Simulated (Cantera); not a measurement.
What does this Cantera script print?

```python
import numpy as np
import cantera as ct

gas_names = """
    F FO FO2 F2 F2O FS2F,fluorodisu N NF NF2 NF3 NO NO2 NO3 N2 N2O O O2 O3 S SF SF2 SF3 SF4 SF5 SF6 SN
    SO SOF2 SO2 SO2F2 SO3 S2 S2F2,thiothiony S2O S8
""".split()
cond_names = """
    S(cr1) S(cr2) S(L)
""".split()


# ... load() reads the species with a 1 bar reference pressure and builds the phases ...
atoms = {
    'NF3': {'N': 1, 'F': 3},
    'SO2': {'S': 1, 'O': 2},
    'N2': {'N': 2},
}
top_T = {}  # K; cautious upper limits of use, not melting points


# ... equilibrate(T, P, feed) seeds the gas with the atoms and calls Mixture.equilibrate('TP', solver="vcs", rtol=1e-11, max_steps=5000) ...
results = []
T = 2525  # K
P = 13332.2  # Pa
for m in [6, 7.2, 8.7, 10, 12, 15, 18, 22, 26, 31, 37, 45]:
    feed = {'NF3': 1, 'SO2': 0.032, 'N2': m}  # mol
    mix = equilibrate(T, P, feed)
    results.append((T, P, feed, dict(zip(mix.species_names, mix.species_moles))))
    x = sorted(zip(gas.X, gas.species_names), reverse=True)
    print(f"T = {T:g} K  P = {P:g} Pa  n(N2) = {m:g} mol  gas = {mix.phase_moles(0):.4g} mol")
    print("   x: " + "  ".join(f"{s} {v:.3e}" for v, s in x if v > 0.0001))
    print("   condensed (mol): " + ("  ".join(f"{mix.phase(i).name} {mix.phase_moles(i):.4g}"
          for i in range(1, mix.n_phases) if mix.phase_moles(i) > 1e-12) or "none"))
```

Output:

```
T = 2525 K  P = 13332.2 Pa  n(N2) = 6 mol  gas = 9.544 mol
   x: N2 6.806e-01  F 3.138e-01  SO2 1.409e-03  SO 1.261e-03  NO 9.580e-04  O 8.820e-04  O2 3.869e-04  S 2.812e-04  SF 2.549e-04  SF2 1.253e-04
   condensed (mol): none
T = 2525 K  P = 13332.2 Pa  n(N2) = 7.2 mol  gas = 10.74 mol
   x: N2 7.162e-01  F 2.788e-01  SO2 1.199e-03  SO 1.159e-03  NO 9.098e-04  O 8.166e-04  O2 3.317e-04  S 2.791e-04  SF 2.248e-04
   condensed (mol): none
T = 2525 K  P = 13332.2 Pa  n(N2) = 8.7 mol  gas = 12.25 mol
   x: N2 7.509e-01  F 2.446e-01  SO 1.052e-03  SO2 1.000e-03  NO 8.561e-04  O 7.504e-04  O2 2.801e-04  S 2.757e-04  SF 1.948e-04
   condensed (mol): none
T = 2525 K  P = 13332.2 Pa  n(N2) = 10 mol  gas = 13.55 mol
   x: N2 7.747e-01  F 2.212e-01  SO 9.743e-04  SO2 8.678e-04  NO 8.148e-04  O 7.031e-04  S 2.724e-04  O2 2.459e-04  SF 1.740e-04
   condensed (mol): none
T = 2525 K  P = 13332.2 Pa  n(N2) = 12 mol  gas = 15.55 mol
   x: N2 8.036e-01  F 1.927e-01  SO 8.738e-04  NO 7.594e-04  SO2 7.122e-04  O 6.434e-04  S 2.670e-04  O2 2.059e-04  SF 1.486e-04
   condensed (mol): none
T = 2525 K  P = 13332.2 Pa  n(N2) = 15 mol  gas = 18.55 mol
   x: N2 8.353e-01  F 1.615e-01  SO 7.556e-04  NO 6.910e-04  O 5.742e-04  SO2 5.497e-04  S 2.587e-04  O2 1.640e-04  SF 1.207e-04
   condensed (mol): none
T = 2525 K  P = 13332.2 Pa  n(N2) = 18 mol  gas = 21.55 mol
   x: N2 8.582e-01  F 1.391e-01  SO 6.643e-04  NO 6.356e-04  O 5.211e-04  SO2 4.386e-04  S 2.506e-04  O2 1.351e-04  SF 1.007e-04
   condensed (mol): none
T = 2525 K  P = 13332.2 Pa  n(N2) = 22 mol  gas = 25.55 mol
   x: N2 8.803e-01  F 1.173e-01  NO 5.762e-04  SO 5.705e-04  O 4.664e-04  SO2 3.371e-04  S 2.404e-04  O2 1.082e-04
   condensed (mol): none
T = 2525 K  P = 13332.2 Pa  n(N2) = 26 mol  gas = 29.55 mol
   x: N2 8.965e-01  F 1.014e-01  NO 5.285e-04  SO 4.984e-04  O 4.239e-04  SO2 2.677e-04  S 2.311e-04
   condensed (mol): none
T = 2525 K  P = 13332.2 Pa  n(N2) = 31 mol  gas = 34.55 mol
   x: N2 9.114e-01  F 8.675e-02  NO 4.803e-04  SO 4.288e-04  O 3.822e-04  S 2.206e-04  SO2 2.076e-04
   condensed (mol): none
T = 2525 K  P = 13332.2 Pa  n(N2) = 37 mol  gas = 40.55 mol
   x: N2 9.245e-01  F 7.392e-02  NO 4.344e-04  SO 3.654e-04  O 3.432e-04  S 2.093e-04  SO2 1.588e-04
   condensed (mol): none
T = 2525 K  P = 13332.2 Pa  n(N2) = 45 mol  gas = 48.56 mol
   x: N2 9.369e-01  F 6.174e-02  NO 3.868e-04  O 3.035e-04  SO 3.029e-04  S 1.962e-04  SO2 1.165e-04
   condensed (mol): none
```

These are equilibrium values from Cantera (NASA tables, ideal gas, pure condensed phases), not measurements of a reactor. The tables' values for SOF2 are old estimates; treat these amounts as uncertain.
